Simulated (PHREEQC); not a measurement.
PHREEQC input (ion-association model, wateq4f.dat):

```
SOLUTION 1
  temp 47
  units mol/kgw
  pH 7 charge
  As(5) 0.00037
  Na 0.00074
  Cl 0.3617
  Fe(3) 0.12
END
```

Output (species under 1e-12 mol/kgw left out):

```
Initial solution 1.

-----------------------------Solution composition------------------------------

	Elements           Molality       Moles

	As(5)             3.700e-04   3.700e-04
	Cl                3.617e-01   3.617e-01
	Fe(3)             1.200e-01   1.200e-01
	Na                7.400e-04   7.400e-04

----------------------------Description of solution----------------------------

                                       pH  =   1.740      Charge balance
                                       pe  =   4.000
                        Activity of water  =   0.993
                 Ionic strength (mol/kgw)  =   4.475e-01
                       Mass of water (kg)  =   1.000e+00
                 Total alkalinity (eq/kg)  =  -2.413e-01
                       Temperature (°C)  =  47.00
                  Electrical balance (eq)  =   1.299e-13
 Percent error, 100*(Cat-|An|)/(Cat+|An|)  =   0.00
                               Iterations  =  12
                                  Total H  = 1.110602e+02
                                  Total O  = 5.553055e+01

----------------------------Distribution of species----------------------------

                                               Log       Log       Log    mole V
   Species          Molality    Activity  Molality  Activity     Gamma  cm³/mol

   H+              2.391e-02   1.820e-02    -1.621    -1.740    -0.118      0.00
   OH-             3.839e-12   2.422e-12   -11.416   -11.616    -0.200     (0)
   H2O             5.551e+01   9.930e-01     1.744    -0.003     0.000     18.21
As(5)         3.700e-04
   H3AsO4          2.745e-04   3.043e-04    -3.561    -3.517     0.045     (0)
   H2AsO4-         9.548e-05   6.891e-05    -4.020    -4.162    -0.142     (0)
   HAsO4-2         1.056e-09   2.864e-10    -8.976    -9.543    -0.567     (0)
Cl            3.617e-01
   Cl-             2.729e-01   1.749e-01    -0.564    -0.757    -0.193     (0)
   FeCl+2          7.141e-02   1.514e-02    -1.146    -1.820    -0.674     (0)
   FeCl2+          8.561e-03   6.178e-03    -2.067    -2.209    -0.142     (0)
   FeCl3           9.747e-05   1.080e-04    -4.011    -3.966     0.045     (0)
Fe(3)         1.200e-01
   FeCl+2          7.141e-02   1.514e-02    -1.146    -1.820    -0.674     (0)
   Fe+3            1.745e-02   1.498e-03    -1.758    -2.825    -1.066     (0)
   FeCl2+          8.561e-03   6.178e-03    -2.067    -2.209    -0.142     (0)
   FeOH+2          8.313e-03   1.763e-03    -2.080    -2.754    -0.674     (0)
   Fe2(OH)2+4      6.623e-03   3.587e-05    -2.179    -4.445    -2.266     (0)
   Fe3(OH)4+5      2.726e-04   7.841e-08    -3.565    -7.106    -3.541     (0)
   Fe(OH)2+        1.005e-04   6.929e-05    -3.998    -4.159    -0.162     (0)
   FeCl3           9.747e-05   1.080e-04    -4.011    -3.966     0.045     (0)
   Fe(OH)3         1.073e-09   1.190e-09    -8.969    -8.925     0.045     (0)
Na            7.400e-04
   Na+             7.400e-04   5.183e-04    -3.131    -3.285    -0.155     (0)

------------------------------Saturation indices-------------------------------

  Phase               SI** log IAP   log K(320 K,   1 atm)

  As2O5(cr)       -14.87     -7.02    7.85  As2O5
  Fe(OH)2.7Cl.3     4.68      1.64   -3.04  Fe(OH)2.7Cl0.3
  Fe(OH)3(a)       -2.50      2.39    4.89  Fe(OH)3
  Goethite          4.12      2.39   -1.73  FeOOH
  H2(g)           -11.48    -14.72   -3.24  H2
  H2O(g)           -0.98     -0.00    0.98  H2O
  Halite           -5.67     -4.04    1.63  NaCl
  Hematite         10.34      4.78   -5.56  Fe2O3
  Maghemite        -1.60      4.78    6.39  Fe2O3
  O2(g)           -53.32    -56.34   -3.02  O2
  Scorodite        -1.82    -22.06  -20.25  FeAsO4:2H2O

**For a gas, SI = log10(fugacity). Fugacity = pressure * phi / 1 atm.
  For ideal gases, phi = 1.
```

Precipitation was switched off in this run. The solution is supersaturated, for example in Hematite (slow to form), Goethite (slow to form), so a real one may precipitate; this is no full list. The database's scorodite may be far more soluble than the real mineral, and it has no iron arsenate complexes; the constant wasn't checked at its source. Away from 25 °C the constants follow the database's enthalpies or fits; those with neither stay at their 25 °C values. Rows of some solids may be left out of the saturation table. The pe isn't typed and stays at its default of 4, so the indices of metals, sulfur and redox gases mean little. Solids whose constants lack an enthalpy keep their 25 °C log K in the table.
